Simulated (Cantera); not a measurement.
Source: NASA polynomial tables (part measured, part estimated), evaluated in Cantera. Values are per mole of reaction as written; species without (g) are pure solids or liquids, kept so even where they would boil at 1 bar.

Fe2O3 + 3 SO3(g) ⇌ Fe2(SO4)3, with ΔH° = -570.5 kJ and ΔS° = -550.1 J/K at 300 K.

Question: How far is the shortcut ΔG° ≈ ΔH°(300 K) − T·ΔS°(300 K) from the full temperature-dependent value at 623, 648, 673, 698, 723, 748, 773, 798, 823, 848 K?

Answer: 
```tsv
T (K)	shortcut (kJ)	full (kJ)	difference (kJ)	difference in log10 K
623	-227.7	-229.5	1.7	-0.15
648	-214.0	-216.0	2.0	-0.16
673	-200.2	-202.6	2.3	-0.18
698	-186.5	-189.1	2.7	-0.20
723	-172.7	-175.7	3.0	-0.22
748	-159.0	-162.3	3.3	-0.23
773	-145.2	-148.9	3.7	-0.25
798	-131.5	-135.6	4.1	-0.27
823	-117.7	-122.2	4.5	-0.28
848	-104.0	-108.8	4.9	-0.30
```
The shortcut ignores the heat-capacity change of the reaction.
